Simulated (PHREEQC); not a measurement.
Part of a PHREEQC output (ion-association model, phreeqc.dat) (species under 1e-09 mol/kgw left out):

```
Initial solution 1.

-----------------------------Solution composition------------------------------

	Elements           Molality       Moles

	F                 2.054e-02   2.054e-02
	N(-3)             5.400e-04   5.400e-04
	P                 4.700e-05   4.700e-05

----------------------------Description of solution----------------------------

                                       pH  =   2.478      Charge balance
                                       pe  =   4.000
    Specific Conductance (µS/cm,  20°C)  = 1262
                        Density (g/cm³)  =   0.99842
                               Volume (L)  =   1.00201
                        Activity of water  =   1.000
                 Ionic strength (mol/kgw)  =   4.083e-03
                       Mass of water (kg)  =   1.000e+00
                 Total alkalinity (eq/kg)  =  -2.005e-02
                       Temperature (°C)  =  20.00
                  Electrical balance (eq)  =  -8.994e-14
 Percent error, 100*(Cat-|An|)/(Cat+|An|)  =  -0.00
                               Iterations  =   8
                                  Total H  = 1.110347e+02
                                  Total O  = 5.550640e+01

----------------------------Distribution of species----------------------------

                                               Log       Log       Log    mole V
   Species          Molality    Activity  Molality  Activity     Gamma  cm³/mol

   H+              3.543e-03   3.328e-03    -2.451    -2.478    -0.027      0.00
   H2O             5.551e+01   9.996e-01     1.744    -0.000     0.000     18.05
F             2.054e-02
   HF              1.626e-02   1.628e-02    -1.789    -1.788     0.000     12.26
   F-              3.821e-03   3.565e-03    -2.418    -2.448    -0.030     -1.36
   HF2-            2.287e-04   2.135e-04    -3.641    -3.671    -0.030     21.84
N(-3)         5.400e-04
   NH4+            5.400e-04   5.031e-04    -3.268    -3.298    -0.031     17.82
P             4.700e-05
   H2PO4-          3.285e-05   3.072e-05    -4.484    -4.513    -0.029     33.35
   H3PO4           1.415e-05   1.417e-05    -4.849    -4.849     0.000     47.12

------------------------------Saturation indices-------------------------------

  Phase               SI** log IAP   log K(293 K,   1 atm)

  H2(g)           -13.00    -16.08   -3.09  H2
  H2O(g)           -1.63     -0.00    1.63  H2O
  NH3(g)          -12.12    -10.22    1.90  NH3
  O2(g)           -59.00    -61.85   -2.85  O2

**For a gas, SI = log10(fugacity). Fugacity = pressure * phi / 1 atm.
  For ideal gases, phi = 1.
```

Q: What share of the P does its main species hold, and what mean charge does dissolved P carry?

A: H2PO4- holds 70 % of the P; over all its species the charge per P is -0.70.

No solid was allowed to form. Rows of some solids may be left out of the saturation table. The pe isn't typed and stays at its default of 4, so the indices of metals, sulfur and redox gases mean little. The printed conductance leaves out ions that have no diffusion coefficient in the database.
